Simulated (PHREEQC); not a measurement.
PHREEQC input (Pitzer model, pitzer.dat):

```
SOLUTION 1
  temp 60
  units mmol/kgw
  pH 2.06
  Na 56
  K 0.897
  Ca 7.87
  Mg 9.97
  Cl 32.4
  S(6) 40.1
  Ba 0.02
END
```

Output:

```
Initial solution 1.

-----------------------------Solution composition------------------------------

	Elements           Molality       Moles

	Ba                2.000e-05   2.000e-05
	Ca                7.870e-03   7.870e-03
	Cl                3.240e-02   3.240e-02
	K                 8.970e-04   8.970e-04
	Mg                9.970e-03   9.970e-03
	Na                5.600e-02   5.600e-02
	S(6)              4.010e-02   4.010e-02

----------------------------Description of solution----------------------------

                                       pH  =   2.060
                                       pe  =   4.000
    Specific Conductance (µS/cm,  60°C)  = 22816
                        Density (g/cm³)  =   0.98867
                               Volume (L)  =   1.01845
                        Activity of water  =   0.998
                 Ionic strength (mol/kgw)  =   1.420e-01
                       Mass of water (kg)  =   1.000e+00
                 Total alkalinity (eq/kg)  =  -2.800e-02
                       Temperature (°C)  =  60.00
                  Electrical balance (eq)  =   8.012e-03
 Percent error, 100*(Cat-|An|)/(Cat+|An|)  =   3.99
                               Iterations  =   9
                         Gamma iterations  =   4
                      Osmotic coefficient  =   0.84506
                         Density of water  =   0.98319
                                  Total H  = 1.110404e+02
                                  Total O  = 5.566662e+01

----------------------------Distribution of species----------------------------

                                                    MacInnes  MacInnes
                                MacInnes       Log       Log       Log    mole V
   Species          Molality    Activity  Molality  Activity     Gamma  cm³/mol

   H+              1.172e-02   8.710e-03    -1.931    -2.060    -0.129      0.00
   OH-             1.628e-11   1.106e-11   -10.788   -10.956    -0.168     -3.35
   H2O             5.551e+01   9.976e-01     1.744    -0.001     0.000     18.32
Ba            2.000e-05
   Ba+2            2.000e-05   5.174e-06    -4.699    -5.286    -0.587    -10.47
Ca            7.870e-03
   Ca+2            7.870e-03   1.780e-03    -2.104    -2.750    -0.646    -17.26
Cl            3.240e-02
   Cl-             3.240e-02   2.373e-02    -1.489    -1.625    -0.135     18.49
K             8.970e-04
   K+              8.970e-04   6.660e-04    -3.047    -3.177    -0.129     10.07
Mg            9.970e-03
   Mg+2            9.970e-03   2.613e-03    -2.001    -2.583    -0.582    -22.12
   MgOH+           9.530e-12   7.151e-12   -11.021   -11.146    -0.125     (0)
Na            5.600e-02
   Na+             5.600e-02   4.240e-02    -1.252    -1.373    -0.121      0.15
S(6)          4.010e-02
   SO4-2           2.383e-02   5.224e-03    -1.623    -2.282    -0.659     17.28
   HSO4-           1.627e-02   1.209e-02    -1.789    -1.917    -0.129     41.81

------------------------------Saturation indices-------------------------------

  Phase               SI** log IAP   log K(333 K,   1 atm)

  Arcanite         -7.07     -8.64   -1.57  K2SO4
  Barite            2.02     -7.57   -9.58  BaSO4
  Bischofite      -10.00     -5.84    4.16  MgCl2:6H2O
  Brucite         -13.99    -24.50  -10.51  Mg(OH)2
  Carnallite      -15.06    -10.64    4.42  KMgCl3:6H2O
  Epsomite         -3.23     -4.87   -1.65  MgSO4:7H2O
  Glaserite       -12.12    -15.47   -3.34  NaK3(SO4)2
  Glauberite       -4.23    -10.06   -5.83  Na2Ca(SO4)2
  Goergeyite       -5.11    -33.79  -28.68  K2Ca5(SO4)6H2O
  Gypsum           -0.33     -5.03   -4.71  CaSO4:2H2O
  H2O(g)           -0.71     -0.00    0.71  H2O
  Halite           -4.62     -3.00    1.62  NaCl
  Hexahydrite      -3.21     -4.87   -1.67  MgSO4:6H2O
  Kainite          -9.48     -9.67   -0.19  KMgClSO4:3H2O
  Kieserite        -3.87     -4.87   -1.00  MgSO4:H2O
  Leonhardite      -3.98     -4.87   -0.89  MgSO4:4H2O
  Leonite          -9.53    -13.50   -3.98  K2Mg(SO4)2:4H2O
  MgCl2_2H2O      -17.78     -5.83   11.95  MgCl2:2H2O
  MgCl2_4H2O      -12.11     -5.84    6.27  MgCl2:4H2O
  Mirabilite       -4.92     -5.04   -0.12  Na2SO4:10H2O
  Misenite        -42.94    -53.75  -10.81  K8H6(SO4)7
  Pentahydrite     -3.59     -4.87   -1.28  MgSO4:5H2O
  Polyhalite       -9.82    -23.57  -13.74  K2MgCa2(SO4)4:2H2O
  Portlandite     -19.47    -24.66   -5.19  Ca(OH)2
  Schoenite        -9.18    -13.51   -4.33  K2Mg(SO4)2:6H2O
  Sylvite          -5.98     -4.80    1.18  KCl
  Syngenite        -6.64    -13.67   -7.03  K2Ca(SO4)2:H2O
  Thenardite       -4.55     -5.03   -0.48  Na2SO4

**For a gas, SI = log10(fugacity). Fugacity = pressure * phi / 1 atm.
  For ideal gases, phi = 1.
```

No solid was allowed to form. The solution is supersaturated, for example in Barite, so a real one may precipitate; this is no full list. Constants without temperature data keep their 25 °C values here. Rows of some solids may be left out of the saturation table. The pe isn't typed and stays at its default of 4, so the indices of metals, sulfur and redox gases mean little. Solids whose constants lack an enthalpy keep their 25 °C log K in the table.
